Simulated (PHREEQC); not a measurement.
Predominance of Cu at 40 °C: total Cu 0.0002 mol/kgw, S(6) 0.013, in an inert sodium salt; pH is set by adding NaOH or an inert acid, and the ionic strength runs from 0.15 to 0.57 mol/kgw over the map. No CO2 enters from the air. The second axis is log10 of total C(4) in mol/kgw; Cu is present as Cu(2), under 0.21 atm of O2. Solids allowed: Tenorite, Malachite, Brochantite, Antlerite, Chalcanthite. Others were left out.  Each point names the form that holds most of the Cu.

Model: ion-association model, wateq4f.dat, run in PHREEQC.

```
log total C(4) | pH from 1 to 9 in steps of 0.67
    -1 | a  a  a  a  a  a  a  c  c  c  c  c  b
 -1.42 | a  a  a  a  a  a  a  c  c  c  c  b  b
 -1.83 | a  a  a  a  a  a  a  c  c  c  c  b  b
 -2.25 | a  a  a  a  a  a  a  c  c  c  b  b  b
 -2.67 | a  a  a  a  a  a  a  c  c  b  b  b  b
 -3.08 | a  a  a  a  a  a  a  a  b  b  b  b  b
  -3.5 | a  a  a  a  a  a  a  a  b  b  b  b  b
 -3.92 | a  a  a  a  a  a  a  a  b  b  b  b  b
 -4.33 | a  a  a  a  a  a  a  a  b  b  b  b  b
 -4.75 | a  a  a  a  a  a  a  a  b  b  b  b  b
 -5.17 | a  a  a  a  a  a  a  a  b  b  b  b  b
 -5.58 | a  a  a  a  a  a  a  a  b  b  b  b  b
    -6 | a  a  a  a  a  a  a  a  b  b  b  b  b
```

Key: a = Cu+2, b = Tenorite (solid), c = Malachite (solid).

Phases and species missing from the database can't appear, and slow reactions may keep a real system off this map. At this temperature some constants are extrapolated from 25 °C, and those without enthalpy data are left unchanged.
